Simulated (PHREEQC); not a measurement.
0.012 mol of Pyrite (FeS2) reacts with 1 kg of water at 25 °C by the database's rate law, with log area 1.4 (m² per mol), exponents 0.67, 0.5 (O2) and -0.11 (H+). O2 is buffered at 0.21 atm. No CO2 enters from the air. Solids allowed: Fe(OH)3(a). Others were left out.

Base run: PHREEQC, ion-association model, phreeqc.dat. Each further column changes one thing. The table gives pH.

| time (s) | base | surface area ten times larger |
|---|---|---|
| 4000 | 5.69 | 4.80 |
| 10000 | 5.34 | 4.45 |
| 25200 | 4.98 | 4.10 |
| 63400 | 4.62 | 3.78 |
| 159000 | 4.27 | 3.50 |
| 252000 | 4.10 | 3.38 |
| 634000 | 3.78 | 3.12 |
| 1590000 | 3.50 | 2.88 |
| 4000000 | 3.24 | 2.65 |
